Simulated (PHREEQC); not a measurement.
PHREEQC input (ion-association model, wateq4f.dat):

```
SOLUTION 1
  temp 25
  units mol/kgw
  pH 7 charge
  Cl 0.054
  S(6) 0.00039
  Mn(2) 7e-05
  Na 0.00064
  C(4) 1 CO2(g) -3.5
END
```

Output (species under 1e-10 mol/kgw left out):

```
Initial solution 1.

-----------------------------Solution composition------------------------------

	Elements           Molality       Moles

	C(4)              1.063e-05   1.063e-05  Equilibrium with CO2(g)
	Cl                5.400e-02   5.400e-02
	Mn(2)             7.000e-05   7.000e-05
	Na                6.400e-04   6.400e-04
	S(6)              3.900e-04   3.900e-04

----------------------------Description of solution----------------------------

                                       pH  =   1.340      Charge balance
                                       pe  =   4.000
                        Activity of water  =   0.998
                 Ionic strength (mol/kgw)  =   5.467e-02
                       Mass of water (kg)  =   1.000e+00
                 Total alkalinity (eq/kg)  =  -5.400e-02
                       Total CO2 (mol/kg)  =   1.063e-05
                       Temperature (°C)  =  25.00
                  Electrical balance (eq)  =   1.099e-12
 Percent error, 100*(Cat-|An|)/(Cat+|An|)  =   0.00
                               Iterations  =  18
                                  Total H  = 1.110664e+02
                                  Total O  = 5.550780e+01

----------------------------Distribution of species----------------------------

                                               Log       Log       Log    mole V
   Species          Molality    Activity  Molality  Activity     Gamma  cm³/mol

   H+              5.372e-02   4.567e-02    -1.270    -1.340    -0.071      0.00
   H2O             5.551e+01   9.981e-01     1.744    -0.001     0.000     18.07
C(4)          1.063e-05
   CO2             1.063e-05   1.077e-05    -4.973    -4.968     0.005     (0)
   HCO3-           1.271e-10   1.047e-10    -9.896    -9.980    -0.084     (0)
Cl            5.400e-02
   Cl-             5.399e-02   4.357e-02    -1.268    -1.361    -0.093     (0)
   MnCl+           6.448e-06   5.288e-06    -5.191    -5.277    -0.086     (0)
   MnCl2           9.930e-08   1.006e-07    -7.003    -6.998     0.005     (0)
   MnCl3-          1.472e-09   1.207e-09    -8.832    -8.918    -0.086     (0)
Mn(2)         7.000e-05
   Mn+2            6.319e-05   2.979e-05    -4.199    -4.526    -0.327     (0)
   MnCl+           6.448e-06   5.288e-06    -5.191    -5.277    -0.086     (0)
   MnSO4           2.658e-07   2.691e-07    -6.575    -6.570     0.005     (0)
   MnCl2           9.930e-08   1.006e-07    -7.003    -6.998     0.005     (0)
   MnCl3-          1.472e-09   1.207e-09    -8.832    -8.918    -0.086     (0)
Na            6.400e-04
   Na+             6.398e-04   5.235e-04    -3.194    -3.281    -0.087     (0)
   NaSO4-          1.619e-07   1.333e-07    -6.791    -6.875    -0.084     (0)
S(6)          3.900e-04
   HSO4-           2.767e-04   2.256e-04    -3.558    -3.647    -0.089     (0)
   SO4-2           1.129e-04   5.080e-05    -3.947    -4.294    -0.347     (0)
   MnSO4           2.658e-07   2.691e-07    -6.575    -6.570     0.005     (0)
   NaSO4-          1.619e-07   1.333e-07    -6.791    -6.875    -0.084     (0)

------------------------------Saturation indices-------------------------------

  Phase               SI** log IAP   log K(298 K,   1 atm)

  Birnessite      -34.77      8.83   43.60  MnO2
  CO2(g)           -3.50     -4.97   -1.47  CO2
  H2(g)           -10.68    -13.83   -3.15  H2
  H2O(g)           -1.51     -0.00    1.51  H2O
  Halite           -6.22     -4.64    1.58  NaCl
  Hausmannite     -55.89      5.14   61.03  Mn3O4
  Manganite       -21.85      3.49   25.34  MnOOH
  Mirabilite       -9.75    -10.86   -1.11  Na2SO4:10H2O
  MnCl2:4H2O       -9.96     -7.25    2.71  MnCl2:4H2O
  MnSO4           -11.49     -8.82    2.67  MnSO4
  Nahcolite       -12.71    -13.26   -0.55  NaHCO3
  Natron          -24.23    -25.54   -1.31  Na2CO3:10H2O
  Nsutite         -33.73      8.83   42.56  MnO2
  O2(g)           -61.83    -64.72   -2.89  O2
  Pyrochroite     -17.05     -1.85   15.20  Mn(OH)2
  Pyrolusite      -32.55      8.83   41.38  MnO2
  Rhodochrosite   -12.36    -23.49  -11.13  MnCO3
  Rhodochrosite(d) -13.10    -23.49  -10.39  MnCO3
  Thenardite      -10.68    -10.86   -0.18  Na2SO4
  Thermonatrite   -25.66    -25.53    0.12  Na2CO3:H2O
  Trona           -38.00    -38.79   -0.80  NaHCO3:Na2CO3:2H2O

**For a gas, SI = log10(fugacity). Fugacity = pressure * phi / 1 atm.
  For ideal gases, phi = 1.
```

This is a speciation only: nothing precipitates in the calculation. Rows of some solids may be left out of the saturation table. The pe isn't typed and stays at its default of 4, so the indices of metals, sulfur and redox gases mean little.
